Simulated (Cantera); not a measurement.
An isothermal, constant-pressure homogeneous reactor starts with CH4 : H2 : CO2 = 0.046 : 1 : 0.019 (molar parts), at 1850 K and 0.320 bar.

Detailed kinetics in Cantera: GRI-Mech 3.0 (53 species, 325 reactions). GRI-Mech 3.0 stops at C3 and has no aromatics, soot or wall deposition, so with more carbon than oxygen in the feed, carbon stays in small species such as C2H2 where larger ones or solid carbon would form.

One state of this run: x CH4 = 0.0345; x H2 = 0.930; x CO2 = 0.00529; x CO = 0.0125; x CH2O = 1.18e-7; x C2H4 = 0.000126; x H2O2 = <1e-12. x: mole fraction; the columns are a selection and need not sum to one.

**Question.** Which value of t (s) does it belong to?
A) 60.0
B) 0.00502
C) 9.18
D) 23.5

**Answer.** B, 0.00502
